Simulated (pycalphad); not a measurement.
Source of the numbers: pycalphad with the COST 507 light-alloy database (1999); pressure 1 atm. These are 1990s assessments: newer ones move some temperatures and phases.

Molar enthalpy of Si-74.9Al (at.%) in equilibrium (SER reference):

```tsv
T (°C)	H (kJ/mol)	phases
2077	79.10	liquid
1977	76.04	liquid
1877	72.98	liquid
1777	69.92	liquid
1677	66.86	liquid
1577	63.80	liquid
1477	60.74	liquid
1377	57.68	liquid
1277	54.61	liquid
1177	51.55	liquid
1077	48.48	liquid
977	45.42	liquid
877	42.37	liquid
827	40.84	liquid
777	39.32	liquid
677	32.80	liquid + diamond (Si)
577	15.34	fcc + diamond (Si)
527	13.66	fcc + diamond (Si)
477	12.07	fcc + diamond (Si)
377	9.10	fcc + diamond (Si)
277	6.33	fcc + diamond (Si)
```

Cooling from 777 °C to 577 °C, across the freezing range, releases 24.0 kJ/mol, or 880 J/g. The slope is 30 J/(mol K) in the liquid and 34 J/(mol K) just below the solidus, where it includes any heat of precipitation. Liquidus 768 °C, solidus 577 °C. Changes were sought between steps of 50 K, so a narrower field can be missed.
